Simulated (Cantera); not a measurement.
Input: 1 mol TiN, 9.2 mol H₂, held at 1677 °C and 100000 Pa.

Method: chemical equilibrium by Gibbs-energy minimisation in Cantera with the NASA 1993 tables (ideal gas, pure condensed phases). Candidate condensed phases: Ti, TiN; 10 gas species. TiN: taken at fixed stoichiometry. The numbers say what is thermodynamically allowed, not how fast it happens.

Base state: H₂ 0.999, H 0.00115 (mole fractions); condensed: TiN(s).

Task: What changes in the equilibrium state with this change: pressure from 100000 Pa to 1000 Pa?

Result: 
```
species       before    after
-----------  -------  -------
H₂             0.999    0.989
H            0.00115   0.0114
Ti           6.63e-7  6.59e-5
N₂           3.25e-7  3.29e-5
TiN(s), mol    1.000    0.999
```
